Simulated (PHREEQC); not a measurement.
PHREEQC input (ion-association model, wateq4f.dat):

```
SOLUTION 1
  temp 25
  units mol/kgw
  pH 7 charge
  F 0.14
  Cl 0.00926
  Ni 0.00013
  Cu(2) 0.0045
END
```

Output (species under 1e-10 mol/kgw left out):

```
Initial solution 1.

-----------------------------Solution composition------------------------------

	Elements           Molality       Moles

	Cl                9.260e-03   9.260e-03
	Cu(2)             4.500e-03   4.500e-03
	F                 1.400e-01   1.400e-01
	Ni                1.300e-04   1.300e-04

----------------------------Description of solution----------------------------

                                       pH  =   2.040      Charge balance
                                       pe  =   4.000
                        Activity of water  =   0.998
                 Ionic strength (mol/kgw)  =   2.343e-02
                       Mass of water (kg)  =   1.000e+00
                 Total alkalinity (eq/kg)  =  -1.400e-01
                       Temperature (°C)  =  25.00
                  Electrical balance (eq)  =  -5.361e-15
 Percent error, 100*(Cat-|An|)/(Cat+|An|)  =  -0.00
                               Iterations  =   9
                                  Total H  = 1.111524e+02
                                  Total O  = 5.550622e+01

----------------------------Distribution of species----------------------------

                                               Log       Log       Log    mole V
   Species          Molality    Activity  Molality  Activity     Gamma  cm³/mol

   H+              1.032e-02   9.120e-03    -1.986    -2.040    -0.054      0.00
   H2O             5.551e+01   9.976e-01     1.744    -0.001     0.000     18.07
Cl            9.260e-03
   Cl-             9.199e-03   7.902e-03    -2.036    -2.102    -0.066     (0)
   CuCl+           5.858e-05   5.044e-05    -4.232    -4.297    -0.065     (0)
   NiCl+           1.513e-06   1.305e-06    -5.820    -5.884    -0.064     (0)
   CuCl2           2.129e-07   2.140e-07    -6.672    -6.670     0.002     (0)
   NiCl2           3.724e-08   3.745e-08    -7.429    -7.427     0.002     (0)
Cu(2)         4.500e-03
   Cu+2            4.120e-03   2.372e-03    -2.385    -2.625    -0.240     (0)
   CuF+            3.209e-04   2.768e-04    -3.494    -3.558    -0.064     (0)
   CuCl+           5.858e-05   5.044e-05    -4.232    -4.297    -0.065     (0)
   CuCl2           2.129e-07   2.140e-07    -6.672    -6.670     0.002     (0)
   CuOH+           3.013e-09   2.594e-09    -8.521    -8.586    -0.065     (0)
F             1.400e-01
   HF              8.726e-02   8.773e-02    -1.059    -1.057     0.002     (0)
   H2F2            1.995e-02   2.006e-02    -1.700    -1.698     0.002     (0)
   F-              7.474e-03   6.415e-03    -2.126    -2.193    -0.066     (0)
   HF2-            2.516e-03   2.159e-03    -2.599    -2.666    -0.066     (0)
   CuF+            3.209e-04   2.768e-04    -3.494    -3.558    -0.064     (0)
   NiF+            9.756e-06   8.417e-06    -5.011    -5.075    -0.064     (0)
Ni            1.300e-04
   Ni+2            1.187e-04   6.576e-05    -3.926    -4.182    -0.256     (0)
   NiF+            9.756e-06   8.417e-06    -5.011    -5.075    -0.064     (0)
   NiCl+           1.513e-06   1.305e-06    -5.820    -5.884    -0.064     (0)
   NiCl2           3.724e-08   3.745e-08    -7.429    -7.427     0.002     (0)

------------------------------Saturation indices-------------------------------

  Phase               SI** log IAP   log K(298 K,   1 atm)

  Atacamite        -8.58     -1.24    7.34  Cu2(OH)3Cl
  Bunsenite       -12.55     -0.10   12.45  NiO
  Cu(OH)2          -7.19      1.45    8.64  Cu(OH)2
  CuF2             -6.39     -7.01   -0.62  CuF2
  CuF2:2H2O        -2.46     -7.01   -4.55  CuF2:2H2O
  H2(g)           -12.08    -15.23   -3.15  H2
  H2O(g)           -1.51     -0.00    1.51  H2O
  Melanothallite  -10.56     -6.83    3.73  CuCl2
  Ni(OH)2         -10.90     -0.10   10.80  Ni(OH)2
  O2(g)           -59.03    -61.92   -2.89  O2
  Tenorite         -6.17      1.45    7.62  CuO

**For a gas, SI = log10(fugacity). Fugacity = pressure * phi / 1 atm.
  For ideal gases, phi = 1.
```

This is a speciation only: nothing precipitates in the calculation. Species that the database lacks are ignored. wateq4f.dat counts part of the HF as a dimer, H2F2, which phreeqc.dat doesn't know; its constant is uncertain. Rows of some solids may be left out of the saturation table. The pe isn't typed and stays at its default of 4, so the indices of metals, sulfur and redox gases mean little.
